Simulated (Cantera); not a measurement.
**Gas-phase reforming**

A perfectly stirred reactor is fed with 64.1 % CH4, 35.9 % CO2, at 5.00 bar; it is held at 1923 K, and followed from long to short residence time.

Cantera simulation using GRI-Mech 3.0 (53 species, 325 reactions); the numbers are that mechanism's predictions, not measurements. GRI-Mech 3.0 stops at C3 and has no aromatics, soot or wall deposition, so with more carbon than oxygen in the feed, carbon stays in small species such as C2H2 where larger ones or solid carbon would form.

```
τ (s)    x CH4     x CO2    x H2O2  x CH2CO      x O2
------  ------  --------  --------  -------  --------
3.4     0.0134  0.000332    <1e-12  2.74e-6    <1e-12
1.4     0.0141  0.000775    <1e-12  3.45e-6    <1e-12
0.61    0.0154   0.00166    <1e-12  4.94e-6    <1e-12
0.26    0.0181   0.00340    <1e-12  8.09e-6  3.47e-12
0.11    0.0227   0.00651    <1e-12  1.43e-5  1.20e-11
0.046   0.0301    0.0116  1.72e-12  2.55e-5  3.45e-11
0.019   0.0416    0.0197  4.10e-12  4.31e-5  8.25e-11
0.0082  0.0580    0.0323  7.46e-12  6.38e-5  1.58e-10
0.0035  0.0836    0.0545  1.04e-11  8.13e-5  2.50e-10
```
x: mole fraction; the columns are a selection and need not sum to one.
